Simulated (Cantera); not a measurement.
Thermodynamics of silicon oxide and oxynitride deposition, feed HMDSO + N2O + N2

Feed: 1 mol HMDSO, 1.5 mol N2O, 17 mol N2.

These are equilibrium values from Cantera (NASA tables, ideal gas, pure condensed phases), not measurements of a reactor. Candidate condensed phases: C, C6H6, C7H8, C8H18, H2O, Si, SiC, SiO2, Si2N2O, Si3N4; 151 gas species. The feed counts by its element totals alone. Mutual solubility and eutectic melting of coexisting phases are not modelled. The numbers say what is thermodynamically allowed, not how fast it happens.

Q: Map the stable condensed phases over T = 1477, 1502, 1527, 1552, 1577, 1602, 1627, 1652, 1677 °C and P in Pa = 5, 13, 36, 98, 260, 710, 1900, 5100, 14000, 37000, 100000.

A: 
```
T in °C \ P in Pa
              5     13     36     98    260    710   1900   5100  14000  37000 100000
   1677       A      A      A      A      A      A      A      A      A      A      A
   1652       A      A      A      A      A      A      A      A      A      A      A
   1627       A      A      A      A      A      A      A      A      A      A      A
   1602       A      A      A      A      A      A      A      A      A      A      A
   1577       A      A      A      A      A      A      A      A      A      A      A
   1552       A      A      A      A      A      A      A      A      A      A      B
   1527       A      A      A      A      A      A      A      A      A      A      C
   1502       A      A      A      A      A      A      A      A      A      A      C
   1477       A      A      A      A      A      A      A      A      A      B      C
```
A: C + SiC; B: C + SiC + Si2N2O; C: C + Si2N2O.
